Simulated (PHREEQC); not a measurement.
Consider water at 25 °C and 10 atm with 0.0042 mol/kgw NaHS, 0.0008 mol/kgw NaOH and 0.00011 mol/kgw ZnCl2. Closed to the air; pH follows from the charge balance.

The numbers come from PHREEQC with the ion-association model, phreeqc.dat.

Task: Give the saturation index SI = log(IAP/K) of Sphalerite (ZnS), Zn(OH)2(e) (Zn(OH)2), before anything precipitates. Which could form?

Result: Sphalerite +5.97; Zn(OH)2(e) -3.87. Supersaturated: Sphalerite. (pH 10.84.)
